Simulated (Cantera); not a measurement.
# Silicon carbide growth: SiCl₄ + CH₄ + H₂

Feed: 1 mol SiCl₄, 0.95 mol CH₄, 1100 mol H₂.

These are equilibrium values from Cantera (NASA tables, ideal gas, pure condensed phases), not measurements of a reactor. Candidate condensed phases: C, C₆H₆, C₇H₈, C₈H₁₈, Si, SiC; 109 gas species. Mutual solubility and eutectic melting of coexisting phases are not modelled. The tables' values for SiCl₃ are old estimates. Rates play no part.

Map the stable condensed phases over T = 1398, 1448, 1498, 1548, 1598, 1648, 1698, 1748, 1798 K and P in Pa = 100, 240, 560, 1300, 3200, 7500, 18000, 42000, 100000.


```
T in K \ P in Pa
            100    240    560   1300   3200   7500  18000  42000 100000
   1798       A      A      A      A      A      A      A      A      A
   1748       A      A      A      A      A      A      A      A      A
   1698       A      A      A      A      A      A      A      A      A
   1648       A      A      A      A      A      A      A      A      B
   1598       A      A      A      A      A      A      A      B      B
   1548       A      A      A      A      A      B      B      B      B
   1498       A      A      B      B      B      B      B      B      B
   1448       B      B      B      B      B      B      B      B      B
   1398       B      B      B      B      B      B      B      B      B
```
A: SiC; B: Si + SiC.
